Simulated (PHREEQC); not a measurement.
0.023 g of hydrous ferric oxide (600 m²/g; 0.2 weak and 0.005 strong sites per Fe, Dzombak-Morel constants, diffuse double layer) in 1 kg of water with 0.05 mol/kgw of an inert sodium salt and 9.5e-08 mol CdCl2, at 25 °C; the pH is set by adding NaOH or the inert anion's acid. Oxygen alone is held at its pressure in air (log pO2 = -0.68). The system is closed to CO2. No solid was allowed to form.

Computed with PHREEQC (ion-association model, wateq4f.dat).

| pH | Cd sorbed (%) | surface charge σ (C/m²) | surface potential ψ (mV) |
|---|---|---|---|
| 4 | 0.0 | 0.294 | 160 |
| 4.5 | 0.0 | 0.238 | 149 |
| 5 | 0.0 | 0.181 | 135 |
| 5.5 | 0.3 | 0.130 | 118 |
| 6 | 2.5 | 0.089 | 99 |
| 6.5 | 16.0 | 0.058 | 78 |
| 7 | 59.4 | 0.034 | 56 |
| 7.5 | 92.2 | 0.017 | 31 |
| 8 | 99.0 | 0.003 | 6 |
| 8.5 | 99.9 | -0.010 | -20 |
| 9 | 100.0 | -0.026 | -45 |
| 9.5 | 100.0 | -0.046 | -68 |
| 10 | 100.0 | -0.074 | -90 |
| 10.5 | 100.0 | -0.111 | -110 |
| 11 | 100.0 | -0.158 | -128 |
| 11.5 | 100.0 | -0.216 | -142 |
| 12 | 100.0 | -0.280 | -152 |

Species that the database lacks are ignored.
